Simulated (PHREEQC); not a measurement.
Part of a PHREEQC output (ion-association model, wateq4f.dat) (species under 1e-09 mol/kgw left out):

```
Initial solution 1.

-----------------------------Solution composition------------------------------

	Elements           Molality       Moles

	B                 1.640e-03   1.640e-03
	Cl                5.400e-02   5.400e-02
	Li                4.400e-04   4.400e-04
	Tma               5.400e-02   5.400e-02

----------------------------Description of solution----------------------------

                                       pH  =   8.691      Charge balance
                                       pe  =   4.000
                        Activity of water  =   0.998
                 Ionic strength (mol/kgw)  =   5.444e-02
                       Mass of water (kg)  =   1.000e+00
                 Total alkalinity (eq/kg)  =   4.400e-04
                       Temperature (°C)  =  25.00
                  Electrical balance (eq)  =  -3.507e-12
 Percent error, 100*(Cat-|An|)/(Cat+|An|)  =  -0.00
                               Iterations  =   7
                                  Total H  = 1.110169e+02
                                  Total O  = 5.551114e+01

----------------------------Distribution of species----------------------------

                                               Log       Log       Log    mole V
   Species          Molality    Activity  Molality  Activity     Gamma  cm³/mol

   OH-             6.084e-06   4.902e-06    -5.216    -5.310    -0.094     (0)
   H+              2.397e-09   2.038e-09    -8.620    -8.691    -0.070      0.00
   H2O             5.551e+01   9.981e-01     1.744    -0.001     0.000     18.07
B             1.640e-03
   H3BO3           1.206e-03   1.221e-03    -2.919    -2.913     0.005     (0)
   H2BO3-          4.339e-04   3.448e-04    -3.363    -3.462    -0.100     (0)
Cl            5.400e-02
   Cl-             5.400e-02   4.359e-02    -1.268    -1.361    -0.093     (0)
Li            4.400e-04
   Li+             4.400e-04   3.647e-04    -3.357    -3.438    -0.082     (0)
Tma           5.400e-02
   Tma+            5.400e-02   4.378e-02    -1.268    -1.359    -0.091     (0)

------------------------------Saturation indices-------------------------------

  Phase               SI** log IAP   log K(298 K,   1 atm)

  H2(g)           -25.38    -28.53   -3.15  H2
  H2O(g)           -1.51     -0.00    1.51  H2O
  O2(g)           -32.43    -35.32   -2.89  O2

**For a gas, SI = log10(fugacity). Fugacity = pressure * phi / 1 atm.
  For ideal gases, phi = 1.
```

What share of the B does its main species hold, and what mean charge does dissolved B carry?

H3BO3 holds 74 % of the B; over all its species the charge per B is -0.26.

No solid was allowed to form. Complexes and solids missing from the database can't appear. (CH3)4N+ isn't in the database: it is added as a free cation with an ion size of 4 Å. Rows of some solids may be left out of the saturation table. The pe isn't typed and stays at its default of 4, so the indices of metals, sulfur and redox gases mean little.
